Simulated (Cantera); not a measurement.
A perfectly stirred reactor is fed with C₂H₆ : O₂ : N₂ = 1 : 2.33 : 8.77 (molar parts), equivalence ratio 1.5, at 43000 Pa; it is adiabatic with a 800 K inlet, and is followed from long to short residence time, starting on the burning branch (τ in s: 0.29, 0.13, 0.058, 0.026, 0.012, 0.0053, 0.0024, 0.0011, 0.00048, 0.00022, 9.8e-05, 4.4e-05).

Model: GRI-Mech 3.0 (53 species, 325 reactions), integrated in Cantera.

x: mole fraction; the columns are a selection and need not sum to one.

| τ (s) | T (K) | x C₂H₆ | x O₂ | x N₂O | x CO₂ | x H₂O₂ |
|---|---|---|---|---|---|---|
| 0.29 | 2295 | 1.39e-7 | 0.000107 | [?] | 0.0417 | 4.94e-9 |
| 0.13 | 2287 | 2.97e-7 | 0.000151 | [?] | 0.0418 | 6.16e-9 |
| 0.058 | 2277 | 6.30e-7 | 0.000223 | [?] | 0.0418 | 7.88e-9 |
| 0.026 | 2265 | 1.33e-6 | 0.000334 | [?] | 0.0418 | 9.98e-9 |
| 0.012 | 2252 | 2.74e-6 | 0.000493 | [?] | 0.0418 | 1.22e-8 |
| 0.0053 | 2240 | 5.99e-6 | 0.000759 | [?] | 0.0417 | 1.49e-8 |
| 0.0024 | 2229 | 1.31e-5 | 0.00122 | [?] | 0.0413 | 1.85e-8 |
| 0.0011 | 2216 | 2.91e-5 | 0.00214 | [?] | 0.0404 | 2.55e-8 |
| 0.00048 | 2191 | 7.20e-5 | 0.00430 | [?] | 0.0382 | 4.74e-8 |
| 0.00022 | 2138 | 0.000191 | 0.00926 | [?] | 0.0337 | 1.28e-7 |
| 9.8e-5 | 800 | 0.0826 | 0.193 | <1e-12 | <1e-12 | <1e-12 |
| 4.4e-5 | 800 | 0.0826 | 0.193 | <1e-12 | <1e-12 | <1e-12 |

Complete the blanks.


- 0.29, x N₂O: 1.10e-8
- 0.13, x N₂O: 1.33e-8
- 0.058, x N₂O: 1.69e-8
- 0.026, x N₂O: 2.22e-8
- 0.012, x N₂O: 3.04e-8
- 0.0053, x N₂O: 4.58e-8
- 0.0024, x N₂O: 7.22e-8
- 0.0011, x N₂O: 1.10e-7
- 0.00048, x N₂O: 1.32e-7
- 0.00022, x N₂O: 8.61e-8
